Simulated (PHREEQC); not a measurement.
Part of a PHREEQC output (ion-association model, wateq4f.dat) (species under 1e-09 mol/kgw left out):

```
Initial solution 1.

-----------------------------Solution composition------------------------------

	Elements           Molality       Moles

	Ag                5.400e-03   5.400e-03
	S(6)              2.700e-03   2.700e-03

----------------------------Description of solution----------------------------

                                       pH  =   6.865      Charge balance
                                       pe  =   4.000
                        Activity of water  =   1.000
                 Ionic strength (mol/kgw)  =   7.722e-03
                       Mass of water (kg)  =   1.000e+00
                 Total alkalinity (eq/kg)  =  -4.469e-17
                       Temperature (°C)  =  33.00
                  Electrical balance (eq)  =   1.430e-12
 Percent error, 100*(Cat-|An|)/(Cat+|An|)  =   0.00
                               Iterations  =   3
                                  Total H  = 1.110124e+02
                                  Total O  = 5.551702e+01

----------------------------Distribution of species----------------------------

                                               Log       Log       Log    mole V
   Species          Molality    Activity  Molality  Activity     Gamma  cm³/mol

   H+              1.484e-07   1.366e-07    -6.829    -6.865    -0.036      0.00
   OH-             1.441e-07   1.310e-07    -6.841    -6.883    -0.041     (0)
   H2O             5.551e+01   9.999e-01     1.744    -0.000     0.000     18.11
Ag            5.400e-03
   Ag+             5.211e-03   4.746e-03    -2.283    -2.324    -0.041     (0)
   AgSO4-          1.889e-04   1.720e-04    -3.724    -3.764    -0.041     (0)
   AgOH            3.469e-08   3.475e-08    -7.460    -7.459     0.001     (0)
S(6)          2.700e-03
   SO4-2           2.511e-03   1.741e-03    -2.600    -2.759    -0.159     (0)
   AgSO4-          1.889e-04   1.720e-04    -3.724    -3.764    -0.041     (0)
   HSO4-           3.036e-08   2.767e-08    -7.518    -7.558    -0.040     (0)

------------------------------Saturation indices-------------------------------

  Phase               SI** log IAP   log K(306 K,   1 atm)

  Ag2O             -3.30      9.08   12.38  Ag2O
  AgMetal           6.70     -6.32  -13.03  Ag
  H2(g)           -21.73    -24.91   -3.18  H2
  H2O(g)           -1.31     -0.00    1.31  H2O
  O2(g)           -37.09    -40.04   -2.95  O2

**For a gas, SI = log10(fugacity). Fugacity = pressure * phi / 1 atm.
  For ideal gases, phi = 1.
```

Task: What share of the S does its main species hold, and what mean charge does dissolved S carry?

Result: SO4-2 holds 93 % of the S; over all its species the charge per S is -1.93.

This is a speciation only: nothing precipitates in the calculation. Complexes and solids missing from the database can't appear. Rows of some solids may be left out of the saturation table. The pe isn't typed and stays at its default of 4, so the indices of metals, sulfur and redox gases mean little. Solids whose constants lack an enthalpy keep their 25 °C log K in the table.
